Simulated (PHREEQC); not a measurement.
Model water analysis in mg/kgw, 20 °C, pH 7.15, pe 11.2:

```
constituent         mg/kgw
------------------  ------
Na                    5120
K                      955
Ca                    85.4
Mg                     163
Cl                    8090
S(6) as SO4            662
Alkalinity as HCO3     411
N(5) as NO3           24.6
Cu(2)                 2.91
Si as SiO2            80.3
```

Valence states are taken as typed.

The numbers come from PHREEQC with the ion-association model, wateq4f.dat.

**Question.** Give the saturation index SI = log(IAP/K) of Cu(OH)2 (Cu(OH)2), Brucite (Mg(OH)2), Antlerite (Cu3(OH)4SO4), before anything precipitates. Which could form?

**Answer.** Cu(OH)2 -0.27; Brucite -5.59; Antlerite +0.21. Supersaturated: Antlerite. (pH 7.15.)

The database's constant for dissolved Cu(OH)2 is higher than later reviews accept.
